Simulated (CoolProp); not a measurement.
The fluid at 293.15 K and 0.668 MPa (gas) is heated at constant pressure to 442.3 K. The same conditions are run with several fluids, on thermodynamics alone (safety and materials aside).

Values from CoolProp's reference Helmholtz-energy equation of state of each fluid (carbonyl sulfide: Lemmon 2006; oxygen: Schmidt 1985; R507A: Lemmon 2003; nitrous oxide: Lemmon 2006; CHF3 (R23): Penoncello 2003). Blends and air are pseudo-pure fits.

Problem. Rank carbonyl sulfide, oxygen, R507A, nitrous oxide, CHF3 (R23) by heat (kJ/kg), highest first.

Solution. R507A (153), nitrous oxide (144), oxygen (140), CHF3 (R23) (127), carbonyl sulfide (117)

```
fluid             final density (kg/m³)
----------------  ---------------------
carbonyl sulfide                   11.2
oxygen                             5.81
R507A                              18.4
nitrous oxide                      8.07
CHF3 (R23)                         12.9
```

Above 300 K oxygen's equation is extrapolated.
